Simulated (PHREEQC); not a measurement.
Make-up at 25 °C: 2.1 mmol/kgw KH2PO4 and 0.425 mmol/kgw HCl. It is in equilibrium with CO2 at log p = -3.4 (atm). Otherwise closed; pH follows from the charge balance.

The numbers come from PHREEQC with the ion-association model, phreeqc.dat.

```yaml
pH: 3.50
ionic_strength: 0.00244 mol/kgw
specific_conductance: 354 µS/cm
total_alkalinity: -0.425 meq/kg
```

| species | molality | activity | log γ |
|---|---|---|---|
| K+ | 0.00210 | 0.00199 | -0.024 |
| H2PO4- | 0.00201 | 0.00191 | -0.023 |
| Cl- | 0.000425 | 0.000402 | -0.024 |
| H+ | 0.000336 | 0.000319 | -0.022 |
| H3PO4 | 8.95e-5 | 8.96e-5 | 0.000 |
| CO2 | 1.35e-5 | 1.36e-5 | 0.000 |
| HPO4-2 | 4.59e-7 | 3.70e-7 | -0.093 |

This is a speciation only: nothing precipitates in the calculation.
